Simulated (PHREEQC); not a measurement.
PHREEQC input (ion-association model, wateq4f.dat):

```
SOLUTION 1
  temp 55
  units mol/kgw
  pH 7 charge
  N(5) 0.154
  Ba 0.077
END
```

Output (species under 1e-10 mol/kgw left out):

```
Initial solution 1.

-----------------------------Solution composition------------------------------

	Elements           Molality       Moles

	Ba                7.700e-02   7.700e-02
	N(5)              1.540e-01   1.540e-01

----------------------------Description of solution----------------------------

                                       pH  =   6.544      Charge balance
                                       pe  =   4.000
                        Activity of water  =   0.996
                 Ionic strength (mol/kgw)  =   2.310e-01
                       Mass of water (kg)  =   1.000e+00
                 Total alkalinity (eq/kg)  =   4.162e-18
                       Temperature (°C)  =  55.00
                  Electrical balance (eq)  =  -5.110e-12
 Percent error, 100*(Cat-|An|)/(Cat+|An|)  =  -0.00
                               Iterations  =   4
                                  Total H  = 1.110124e+02
                                  Total O  = 5.596822e+01

----------------------------Distribution of species----------------------------

                                               Log       Log       Log    mole V
   Species          Molality    Activity  Molality  Activity     Gamma  cm³/mol

   H+              3.648e-07   2.856e-07    -6.438    -6.544    -0.106      0.00
   OH-             3.614e-07   2.465e-07    -6.442    -6.608    -0.166     (0)
   H2O             5.551e+01   9.961e-01     1.744    -0.002     0.000     18.28
Ba            7.700e-02
   Ba+2            7.700e-02   2.042e-02    -1.114    -1.690    -0.576     (0)
   BaOH+           3.363e-09   2.413e-09    -8.473    -8.617    -0.144     (0)
N(5)          1.540e-01
   NO3-            1.540e-01   1.029e-01    -0.812    -0.988    -0.175     (0)

------------------------------Saturation indices-------------------------------

  Phase               SI** log IAP   log K(328 K,   1 atm)

  H2(g)           -21.09    -24.36   -3.27  H2
  H2O(g)           -0.81     -0.00    0.80  H2O
  O2(g)           -31.83    -34.87   -3.05  O2

**For a gas, SI = log10(fugacity). Fugacity = pressure * phi / 1 atm.
  For ideal gases, phi = 1.
```

No solid was allowed to form. At this temperature some constants are extrapolated from 25 °C, and those without enthalpy data are left unchanged. Rows of some solids may be left out of the saturation table. The pe isn't typed and stays at its default of 4, so the indices of metals, sulfur and redox gases mean little. Solids whose constants lack an enthalpy keep their 25 °C log K in the table.
